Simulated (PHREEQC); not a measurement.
Part of a PHREEQC output (ion-association model, phreeqc.dat) (species under 1e-09 mol/kgw left out):

```
Initial solution 1.

-----------------------------Solution composition------------------------------

	Elements           Molality       Moles

	Cl                3.400e-01   3.400e-01
	Na                1.440e-04   1.440e-04
	S(6)              7.200e-05   7.200e-05
	Zn                1.700e-01   1.700e-01

----------------------------Description of solution----------------------------

                                       pH  =   4.816      Charge balance
                                       pe  =   4.000
    Specific Conductance (µS/cm,  45°C)  = 32719
                        Density (g/cm³)  =   1.01038
                               Volume (L)  =   1.01267
                        Activity of water  =   0.992
                 Ionic strength (mol/kgw)  =   3.976e-01
                       Mass of water (kg)  =   1.000e+00
                 Total alkalinity (eq/kg)  =  -2.923e-14
                       Temperature (°C)  =  45.00
                  Electrical balance (eq)  =   1.441e-11
 Percent error, 100*(Cat-|An|)/(Cat+|An|)  =   0.00
                               Iterations  =   7
                                  Total H  = 1.110125e+02
                                  Total O  = 5.550652e+01

----------------------------Distribution of species----------------------------

                                               Log       Log       Log    mole V
   Species          Molality    Activity  Molality  Activity     Gamma  cm³/mol

   H+              1.996e-05   1.529e-05    -4.700    -4.816    -0.116      0.00
   OH-             4.079e-09   2.618e-09    -8.389    -8.582    -0.193     -2.66
   H2O             5.551e+01   9.924e-01     1.744    -0.003     0.000     18.19
Cl            3.400e-01
   Cl-             2.761e-01   1.812e-01    -0.559    -0.742    -0.183     18.92
   ZnCl+           4.429e-02   2.915e-02    -1.354    -1.535    -0.182     -0.11
   ZnCl2           5.441e-03   5.963e-03    -2.264    -2.225     0.040     71.65
   ZnCl3-          2.061e-03   1.356e-03    -2.686    -2.868    -0.182     15.88
   ZnCl4-2         6.418e-04   1.429e-04    -3.193    -3.845    -0.652    151.23
   ZnOHCl          9.293e-06   1.018e-05    -5.032    -4.992     0.040     (0)
Na            1.440e-04
   Na+             1.440e-04   1.025e-04    -3.842    -3.989    -0.147      0.02
   NaSO4-          5.371e-09   3.744e-09    -8.270    -8.427    -0.157     18.68
S(6)          7.200e-05
   ZnSO4           4.182e-05   4.583e-05    -4.379    -4.339     0.040     19.23
   SO4-2           3.014e-05   6.469e-06    -4.521    -5.189    -0.668     18.69
   HSO4-           2.129e-08   1.537e-08    -7.672    -7.813    -0.142     41.78
   Zn(SO4)2-2      7.681e-09   2.086e-09    -8.115    -8.681    -0.566      3.75
   NaSO4-          5.371e-09   3.744e-09    -8.270    -8.427    -0.157     18.68
Zn            1.700e-01
   Zn+2            1.175e-01   2.616e-02    -0.930    -1.582    -0.652    -25.21
   ZnCl+           4.429e-02   2.915e-02    -1.354    -1.535    -0.182     -0.11
   ZnCl2           5.441e-03   5.963e-03    -2.264    -2.225     0.040     71.65
   ZnCl3-          2.061e-03   1.356e-03    -2.686    -2.868    -0.182     15.88
   ZnCl4-2         6.418e-04   1.429e-04    -3.193    -3.845    -0.652    151.23
   ZnSO4           4.182e-05   4.583e-05    -4.379    -4.339     0.040     19.23
   ZnOH+           1.069e-05   7.714e-06    -4.971    -5.113    -0.142     (0)
   ZnOHCl          9.293e-06   1.018e-05    -5.032    -4.992     0.040     (0)
   Zn(SO4)2-2      7.681e-09   2.086e-09    -8.115    -8.681    -0.566      3.75
   Zn(OH)2         1.265e-09   1.387e-09    -8.898    -8.858     0.040     (0)

------------------------------Saturation indices-------------------------------

  Phase               SI** log IAP   log K(318 K,   1 atm)

  H2(g)           -17.73    -20.86   -3.13  H2
  H2O(g)           -1.03     -0.00    1.03  H2O
  Halite           -6.32     -4.73    1.59  NaCl
  O2(g)           -41.61    -44.61   -3.01  O2
  Zn(OH)2(e)       -3.46      8.04   11.50  Zn(OH)2

**For a gas, SI = log10(fugacity). Fugacity = pressure * phi / 1 atm.
  For ideal gases, phi = 1.
```

### Question
What share of the S does its main species hold, and what mean charge does dissolved S carry?

### Answer
ZnSO4 holds 58 % of the S; over all its species the charge per S is -0.84.

Precipitation was switched off in this run. At this temperature some constants are extrapolated from 25 °C, and those without enthalpy data are left unchanged. Rows of some solids may be left out of the saturation table. The pe isn't typed and stays at its default of 4, so the indices of metals, sulfur and redox gases mean little. The printed conductance leaves out ions that have no diffusion coefficient in the database. Solids whose constants lack an enthalpy keep their 25 °C log K in the table.
